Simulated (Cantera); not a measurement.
## Stirred combustor or abatement burner

A perfectly stirred reactor is fed with 6.70 % C₂H₆, 19.6 % O₂, 73.7 % N₂, at 17.0 bar; it is adiabatic with a 325 K inlet, and is followed from long to short residence time, starting on the burning branch (τ in s: 0.14, 0.045, 0.015, 0.0049, 0.0016, 0.00053, 0.00017, 5.8e-05, 1.9e-05, 6.2e-06).

Model: GRI-Mech 3.0 (53 species, 325 reactions), integrated in Cantera. The pressure lies above the range GRI-Mech 3.0 was tuned for (to about 10 atm).

```csv
τ (s),T (K),x C₂H₆,x O₂,x NO,x CH₄,x C₂H₄,x HCN
0.14,2215,5.98e-8,2.24e-5,8.61e-5,1.18e-5,1.41e-7,7.05e-7
0.045,2214,1.81e-7,5.10e-5,0.000111,2.69e-5,4.30e-7,1.98e-6
0.015,2212,5.13e-7,0.000116,0.000146,5.07e-5,1.23e-6,4.83e-6
0.0049,2208,1.43e-6,0.000262,0.000187,8.08e-5,3.40e-6,1.02e-5
0.0016,2202,3.84e-6,0.000568,0.000227,0.000112,8.74e-6,1.85e-5
0.00053,2190,9.87e-6,0.00120,0.000254,0.000154,2.10e-5,3.05e-5
0.00017,2166,2.70e-5,0.00271,0.000247,0.000249,5.29e-5,4.74e-5
5.8e-5,2116,8.31e-5,0.00660,0.000168,0.000527,0.000156,5.84e-5
1.9e-5,325,0.0670,0.196,<1e-12,<1e-12,<1e-12,<1e-12
6.2e-6,325,0.0670,0.196,<1e-12,<1e-12,<1e-12,<1e-12
```
x: mole fraction; the columns are a selection and need not sum to one.
